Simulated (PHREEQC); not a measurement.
## Buffer

A solution holds 0.066 mol/kgw KH2PO4, 0.00012 mol/kgw Na2CO3 and 0.003 mol/kgw KCl, at 25 °C. Closed to the air; pH follows from the charge balance.

Equilibrium calculation in PHREEQC: ion-association model, phreeqc.dat.

Each row changes one thing in this solution. This is a speciation only: nothing precipitates in the calculation.

```tsv
case	pH	ionic strength (mol/kgw)
as made	4.70	0.0696
KH2PO4 replaced by K2SO4 at the same molality	[?]	[?]
diluted 2-fold with water	4.77	[?]
Na2CO3 from 0.00012 to 1.2e-05 mol/kgw	4.54	0.0693
KH2PO4 replaced by KBr at the same molality	9.79	0.0693
Na2CO3 from 0.00012 to 0.00018 mol/kgw	4.78	0.0698
KCl left out	4.70	[?]
Na2CO3 left out	[?]	0.0693
```

Question: Some entries are withheld; supply them.

Answer: 
- KH2PO4 replaced by K2SO4 at the same molality, pH: 9.73
- KH2PO4 replaced by K2SO4 at the same molality, ionic strength (mol/kgw): 0.175
- diluted 2-fold with water, ionic strength (mol/kgw): 0.0348
- KCl left out, ionic strength (mol/kgw): 0.0666
- Na2CO3 left out, pH: 4.52

Complexes and solids missing from the database can't appear.
